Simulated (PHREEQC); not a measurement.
PHREEQC input (ion-association model, phreeqc.dat):

```
SOLUTION 1
  temp 20
  units mmol/kgw
  pH 2.89
  pe 8.1
  Na 2.65
  K 17.6
  Ca 5.24
  Mg 0.722
  Cl 3.15
  S(6) 9.68
  Sr 0.0518
  Mn(2) 0.2
END
```

Output (species under 1e-10 mol/kgw left out):

```
Initial solution 1.

-----------------------------Solution composition------------------------------

	Elements           Molality       Moles

	Ca                5.240e-03   5.240e-03
	Cl                3.150e-03   3.150e-03
	K                 1.760e-02   1.760e-02
	Mg                7.220e-04   7.220e-04
	Mn(2)             2.000e-04   2.000e-04
	Na                2.650e-03   2.650e-03
	S(6)              9.680e-03   9.680e-03
	Sr                5.180e-05   5.180e-05

----------------------------Description of solution----------------------------

                                       pH  =   2.890
                                       pe  =   8.100
    Specific Conductance (µS/cm,  20°C)  = 2915
                        Density (g/cm³)  =   0.99996
                               Volume (L)  =   1.00207
                        Activity of water  =   0.999
                 Ionic strength (mol/kgw)  =   3.646e-02
                       Mass of water (kg)  =   1.000e+00
                 Total alkalinity (eq/kg)  =  -1.986e-03
                       Temperature (°C)  =  20.00
                  Electrical balance (eq)  =   1.215e-02
 Percent error, 100*(Cat-|An|)/(Cat+|An|)  =  24.73
                               Iterations  =   4
                                  Total H  = 1.110144e+02
                                  Total O  = 5.554494e+01

----------------------------Distribution of species----------------------------

                                               Log       Log       Log    mole V
   Species          Molality    Activity  Molality  Activity     Gamma  cm³/mol

   H+              1.485e-03   1.288e-03    -2.828    -2.890    -0.062      0.00
   H2O             5.551e+01   9.993e-01     1.744    -0.000     0.000     18.05
Ca            5.240e-03
   Ca+2            3.964e-03   2.041e-03    -2.402    -2.690    -0.288    -17.78
   CaSO4           1.264e-03   1.275e-03    -2.898    -2.895     0.004      7.30
   CaHSO4+         1.199e-05   1.008e-05    -4.921    -4.997    -0.076     (0)
Cl            3.150e-03
   Cl-             3.149e-03   2.631e-03    -2.502    -2.580    -0.078     18.05
   MnCl+           1.013e-06   8.554e-07    -5.994    -6.068    -0.074     -4.34
   MnCl2           9.741e-10   9.823e-10    -9.011    -9.008     0.004     92.48
K             1.760e-02
   K+              1.720e-02   1.435e-02    -1.764    -1.843    -0.079      8.97
   KSO4-           3.976e-04   3.367e-04    -3.401    -3.473    -0.072     34.11
Mg            7.220e-04
   Mg+2            5.193e-04   2.725e-04    -3.285    -3.565    -0.280    -21.22
   MgSO4           2.027e-04   2.045e-04    -3.693    -3.689     0.004      5.63
Mn(2)         2.000e-04
   Mn+2            1.524e-04   7.981e-05    -3.817    -4.098    -0.281    -19.08
   MnSO4           4.661e-05   4.700e-05    -4.332    -4.328     0.004     24.92
   MnCl+           1.013e-06   8.554e-07    -5.994    -6.068    -0.074     -4.34
   MnCl2           9.741e-10   9.823e-10    -9.011    -9.008     0.004     92.48
Na            2.650e-03
   Na+             2.604e-03   2.196e-03    -2.584    -2.658    -0.074     -1.53
   NaSO4-          4.593e-05   3.889e-05    -4.338    -4.410    -0.072     15.25
S(6)          9.680e-03
   SO4-2           7.209e-03   3.649e-03    -2.142    -2.438    -0.296     14.37
   CaSO4           1.264e-03   1.275e-03    -2.898    -2.895     0.004      7.30
   HSO4-           4.888e-04   4.107e-04    -3.311    -3.386    -0.076     40.05
   KSO4-           3.976e-04   3.367e-04    -3.401    -3.473    -0.072     34.11
   MgSO4           2.027e-04   2.045e-04    -3.693    -3.689     0.004      5.63
   MnSO4           4.661e-05   4.700e-05    -4.332    -4.328     0.004     24.92
   NaSO4-          4.593e-05   3.889e-05    -4.338    -4.410    -0.072     15.25
   SrSO4           1.325e-05   1.336e-05    -4.878    -4.874     0.004     24.04
   CaHSO4+         1.199e-05   1.008e-05    -4.921    -4.997    -0.076     (0)
Sr            5.180e-05
   Sr+2            3.855e-05   1.994e-05    -4.414    -4.700    -0.286    -17.27
   SrSO4           1.325e-05   1.336e-05    -4.878    -4.874     0.004     24.04

------------------------------Saturation indices-------------------------------

  Phase               SI** log IAP   log K(293 K,   1 atm)

  Celestite        -0.51     -7.14   -6.63  SrSO4
  Gypsum           -0.55     -5.13   -4.58  CaSO4:2H2O
  H2(g)           -22.02    -25.11   -3.09  H2
  H2O(g)           -1.63     -0.00    1.63  H2O
  Halite           -6.80     -5.24    1.57  NaCl
  Hausmannite     -35.26     27.03   62.29  Mn3O4
  Manganite       -12.67     12.67   25.34  MnOOH
  O2(g)           -40.95    -43.81   -2.85  O2
  Pyrochroite     -13.52      1.68   15.20  Mn(OH)2
  Pyrolusite      -18.53     23.66   42.19  MnO2:H2O
  Sylvite          -5.30     -4.42    0.87  KCl

**For a gas, SI = log10(fugacity). Fugacity = pressure * phi / 1 atm.
  For ideal gases, phi = 1.
```

No solid was allowed to form. Rows of some solids may be left out of the saturation table.
